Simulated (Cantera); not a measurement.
An adiabatic, constant-pressure homogeneous reactor starts with C₂H₄ : O₂ : N₂ = 1 : 1.36 : 5.13 (molar parts), equivalence ratio 2.2, at 1550 K and 1.58 atm.

Cantera simulation using GRI-Mech 3.0 (53 species, 325 reactions); the numbers are that mechanism's predictions, not measurements. GRI-Mech 3.0 was tuned for natural gas; its chemistry of ethylene as a main component is partial and can be far from experiment.

One state of this run: T (K) = 2729; x C₂H₄ = <1e-12; x O₂ = 3.21e-5; x C₂H₆ = <1e-12; x CH₂ = 1.87e-11; x OH = 0.00218; x HO₂ = 3.01e-8; x CH₂CO = <1e-12. x: mole fraction; the columns are a selection and need not sum to one.

**Question.** Which value of t (s) does it belong to?
A) 9.00e-6
B) 0.000290
C) 2.86e-5
D) 0.00293

**Answer.** D, 0.00293
